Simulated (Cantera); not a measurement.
Source: NASA polynomial tables (part measured, part estimated), evaluated in Cantera. Values are per mole of reaction as written; species without (g) are pure solids or liquids, kept so even where they would boil at 1 bar. TiC: taken at fixed stoichiometry.

3 C₂H₆(g) + 6 TiO(g) + C₆H₆(g) ⇌ 6 TiC + 6 CH₃OH(g), with ΔH° = -2467.9 kJ and ΔS° = -773.3 J/K at 300 K.

Task: How far is the shortcut ΔG° ≈ ΔH°(300 K) − T·ΔS°(300 K) from the full temperature-dependent value at 2325, 2400, 2475, 2550, 2625, 2700, 2775, 2850 K?

Result: 
```json
[
 {"T (K)": "2325", "shortcut (kJ)": "-669.9", "full (kJ)": "-788.2", "difference (kJ)": "118.3", "difference in log10 K": "-2.66"},
 {"T (K)": "2400", "shortcut (kJ)": "-611.9", "full (kJ)": "-737.7", "difference (kJ)": "125.8", "difference in log10 K": "-2.74"},
 {"T (K)": "2475", "shortcut (kJ)": "-553.9", "full (kJ)": "-687.4", "difference (kJ)": "133.4", "difference in log10 K": "-2.82"},
 {"T (K)": "2550", "shortcut (kJ)": "-495.9", "full (kJ)": "-637.3", "difference (kJ)": "141.4", "difference in log10 K": "-2.90"},
 {"T (K)": "2625", "shortcut (kJ)": "-438.0", "full (kJ)": "-587.5", "difference (kJ)": "149.5", "difference in log10 K": "-2.97"},
 {"T (K)": "2700", "shortcut (kJ)": "-380.0", "full (kJ)": "-537.8", "difference (kJ)": "157.9", "difference in log10 K": "-3.05"},
 {"T (K)": "2775", "shortcut (kJ)": "-322.0", "full (kJ)": "-488.4", "difference (kJ)": "166.5", "difference in log10 K": "-3.13"},
 {"T (K)": "2850", "shortcut (kJ)": "-264.0", "full (kJ)": "-439.3", "difference (kJ)": "175.3", "difference in log10 K": "-3.21"}
]
```
The shortcut ignores the heat-capacity change of the reaction.
